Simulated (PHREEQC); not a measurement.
Dissolve 0.13 mol CuSO4, 0.0016 mol H2SO4 and 0.00025 mol FeCl3 per kg of water at 60 °C. Closed to the air; pH follows from the charge balance.

The numbers come from PHREEQC with the ion-association model, phreeqc.dat.

**Question.** Give the saturation index SI = log(IAP/K) of Goethite (FeOOH), Hematite (Fe2O3), before anything precipitates. Which could form?

**Answer.** Goethite +5.23; Hematite +12.62. Supersaturated: Goethite, Hematite. (pH 3.26.)

Constants without temperature data keep their 25 °C values here.
